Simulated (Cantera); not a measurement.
Input (Python, Cantera) and output of one run.

```python
import numpy as np
import cantera as ct

gas_names = """
    NO O2
""".split()
cond_names = """
    Cr(cr) Cr(L) CrN(s)
""".split()


# ... load() reads the species with a 1 bar reference pressure and builds the phases ...
species = {s.name: s for s in load("nasa_gas.yaml", gas_names) + load("nasa_condensed.yaml", cond_names)}
# Each term lists the table entries of one substance; the one whose range holds T is used.
reactions = {
    '2 NO(g) + 2 Cr = 2 CrN + O2(g)':
        [(-2, ['NO']), (-2, ['Cr(cr)', 'Cr(L)']), (2, ['CrN(s)']), (1, ['O2'])],
}


def pick(names, T):
    return next(species[n] for n in names if species[n].thermo.min_temp <= T <= species[n].thermo.max_temp)


results = []
for label, terms in reactions.items():
    print(label)
    print("     T/K   dH/kJ  dS/(J/K)   dG/kJ   log10 K")
    for T in [300, 673, 773, 873, 973, 1073]:
        used = [(nu, pick(names, T)) for nu, names in terms]
        dH = sum(nu * s.thermo.h(T) for nu, s in used) / 1e6
        dS = sum(nu * s.thermo.s(T) for nu, s in used) / 1e3
        dG = dH - T * dS / 1e3
        logK = -dG * 1e6 / (ct.gas_constant * T * np.log(10))
        results.append((label, T, dH, dS, dG, logK, [s.name for _, s in used]))
        print(f"{T:8g} {dH:8.1f} {dS:8.1f} {dG:8.1f} {logK:8.2f}")
```

Output:

```
2 NO(g) + 2 Cr = 2 CrN + O2(g)
     T/K   dH/kJ  dS/(J/K)   dG/kJ   log10 K
     300   -417.1   -189.0   -360.4    62.75
     673   -410.7   -174.7   -293.1    22.75
     773   -409.4   -172.9   -275.8    18.63
     873   -408.1   -171.3   -258.6    15.47
     973   -407.1   -170.2   -241.5    12.96
    1073   -406.2   -169.3   -224.5    10.93
```

Source: NASA polynomial tables (part measured, part estimated), evaluated in Cantera. Condensed species are held in their standard states even where they would react or evaporate.
